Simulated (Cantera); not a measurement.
A freely propagating, adiabatic, planar premixed flame of C₂H₄ : O₂ : N₂ = 1 : 2.73 : 8.18 (molar parts), unburnt at 400 K and 0.630 bar; mixture-averaged transport, grid criteria slope 0.08 and curve 0.16, no radiation.

Cantera simulation using GRI-Mech 3.0 (53 species, 325 reactions); the numbers are that mechanism's predictions, not measurements. GRI-Mech 3.0 was tuned for natural gas; its chemistry of ethylene as a main component is partial and can be far from experiment. Burning velocities carry a grid error of a few per cent, more on coarse grids.

Question: What does this change do: 0.33 parts H2O added?

Answer: 
```json
[
 {"quantity": "laminar burning velocity", "before": "192 cm/s", "after": "183 cm/s"},
 {"quantity": "thermal thickness", "before": "0.301 mm", "after": "0.313 mm"},
 {"quantity": "peak x(HCO)", "before": "0.000237", "after": "0.000212"},
 {"quantity": "peak x(CH₄)", "before": "0.00175", "after": "0.00183"},
 {"quantity": "peak x(C₂H)", "before": "1.79e-5", "after": "1.46e-5"},
 {"quantity": "peak x(C₂H₂)", "before": "0.00410", "after": "0.00401"}
]
```
